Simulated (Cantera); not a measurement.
Source: NASA polynomial tables (part measured, part estimated), evaluated in Cantera. Values are per mole of reaction as written; species without (g) are pure solids or liquids, kept so even where they would boil at 1 bar. VO: taken at fixed stoichiometry.

Problem. Between 300 and 2873 K, where is each reaction favourable under standard conditions?
- 2 O₃(g) + 6 VO ⇌ 3 V₂O₄
- 3 H₂O₂(g) + 4 VO ⇌ 2 V₂O₅ + 3 H₂(g)

Solution. 
- 2 O₃(g) + 6 VO ⇌ 3 V₂O₄: ΔG° is -1854 kJ at 300 K and -1153 kJ at 2873 K; it stays negative (K > 1). ΔH° is -1835 kJ and ΔS° -237 J/K at 2873 K.
- 3 H₂O₂(g) + 4 VO ⇌ 2 V₂O₅ + 3 H₂(g): ΔG° is -903 kJ at 300 K and -689 kJ at 2873 K; it stays negative (K > 1). ΔH° is -1020 kJ and ΔS° -115 J/K at 2873 K.
